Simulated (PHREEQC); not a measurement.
Synthetic water in mg/L, 40 °C, pH 3.7, pe 11.7:

```csv
constituent,mg/L
Na,278
K,0.0499
Ca,14.2
Mg,10.5
Cl,177
S(6) as SO4,458
O(0) (dissolved oxygen),6.22
Zn,21.8
```

Valence states are taken as typed.

Model: ion-association model, phreeqc.dat, run in PHREEQC.

Q: Give the saturation index SI = log(IAP/K) of Gypsum (CaSO4:2H2O), Halite (NaCl), before anything precipitates. Which could form?

A: Gypsum -1.80; Halite -5.93. All of them are undersaturated. (pH 3.70.)

Away from 25 °C the constants follow the database's enthalpies or fits; those with neither stay at their 25 °C values.

A positive SI says that a solid can form, not how fast.
